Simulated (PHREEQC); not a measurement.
Solution (25 °C): 0.035 mol/kgw Al(NO3)3, 0.073 mol/kgw ZnCl2, 0.0013 mol/kgw ZnSO4 and 0.1 mol/kgw Zn(NO3)2. Closed to the air; pH follows from the charge balance.

Equilibrium calculation in PHREEQC: ion-association model, phreeqc.dat.

### Question
Give the saturation index SI = log(IAP/K) of Al(OH)3(a) (Al(OH)3), Gibbsite (Al(OH)3), before anything precipitates. Which could form?

### Answer
Al(OH)3(a) -2.87; Gibbsite -0.18. All of them are undersaturated. (pH 3.51.)

Ionic strength above about 0.7 mol/kgw puts this run outside the model's range.

A positive SI says that a solid can form, not how fast.
